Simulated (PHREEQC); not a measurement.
Part of a PHREEQC output (ion-association model, wateq4f.dat) (species under 1e-09 mol/kgw left out):

```
Initial solution 1.

-----------------------------Solution composition------------------------------

	Elements           Molality       Moles

	C(4)              4.924e-02   4.924e-02  Equilibrium with CO2(g)
	Cl                2.300e-02   2.300e-02
	K                 4.600e-02   4.600e-02
	Na                2.300e-02   2.300e-02

----------------------------Description of solution----------------------------

                                       pH  =   7.387      Charge balance
                                       pe  =   4.000
                        Activity of water  =   0.998
                 Ionic strength (mol/kgw)  =   6.871e-02
                       Mass of water (kg)  =   1.000e+00
                 Total alkalinity (eq/kg)  =   4.600e-02
                       Total CO2 (mol/kg)  =   4.924e-02
                       Temperature (°C)  =  25.00
                  Electrical balance (eq)  =  -1.631e-11
 Percent error, 100*(Cat-|An|)/(Cat+|An|)  =  -0.00
                               Iterations  =   8
                                  Total H  = 1.110582e+02
                                  Total O  = 5.565057e+01

----------------------------Distribution of species----------------------------

                                               Log       Log       Log    mole V
   Species          Molality    Activity  Molality  Activity     Gamma  cm³/mol

   OH-             3.082e-07   2.433e-07    -6.511    -6.614    -0.103     (0)
   H+              4.883e-08   4.105e-08    -7.311    -7.387    -0.075      0.00
   H2O             5.551e+01   9.976e-01     1.744    -0.001     0.000     18.07
C(4)          4.924e-02
   HCO3-           4.540e-02   3.680e-02    -1.343    -1.434    -0.091     (0)
   CO2             3.351e-03   3.405e-03    -2.475    -2.468     0.007     (0)
   NaHCO3          3.707e-04   3.766e-04    -3.431    -3.424     0.007     (0)
   CO3-2           9.741e-05   4.203e-05    -4.011    -4.376    -0.365     (0)
   NaCO3-          1.757e-05   1.424e-05    -4.755    -4.846    -0.091     (0)
Cl            2.300e-02
   Cl-             2.300e-02   1.820e-02    -1.638    -1.740    -0.102     (0)
K             4.600e-02
   K+              4.600e-02   3.640e-02    -1.337    -1.439    -0.102     (0)
Na            2.300e-02
   Na+             2.261e-02   1.820e-02    -1.646    -1.740    -0.094     (0)
   NaHCO3          3.707e-04   3.766e-04    -3.431    -3.424     0.007     (0)
   NaCO3-          1.757e-05   1.424e-05    -4.755    -4.846    -0.091     (0)

------------------------------Saturation indices-------------------------------

  Phase               SI** log IAP   log K(298 K,   1 atm)

  CO2(g)           -1.00     -2.47   -1.47  CO2
  H2(g)           -22.77    -25.92   -3.15  H2
  H2O(g)           -1.51     -0.00    1.51  H2O
  Halite           -5.06     -3.48    1.58  NaCl
  Nahcolite        -2.63     -3.17   -0.55  NaHCO3
  Natron           -6.56     -7.87   -1.31  Na2CO3:10H2O
  O2(g)           -37.64    -40.54   -2.89  O2
  Thermonatrite    -7.98     -7.86    0.12  Na2CO3:H2O
  Trona           -10.24    -11.03   -0.80  NaHCO3:Na2CO3:2H2O

**For a gas, SI = log10(fugacity). Fugacity = pressure * phi / 1 atm.
  For ideal gases, phi = 1.
```

Q: What share of the C does its main species hold, and what mean charge does dissolved C carry?

A: HCO3- holds 92 % of the C; over all its species the charge per C is -0.93.

Precipitation was switched off in this run. Rows of some solids may be left out of the saturation table. The pe isn't typed and stays at its default of 4, so the indices of metals, sulfur and redox gases mean little.
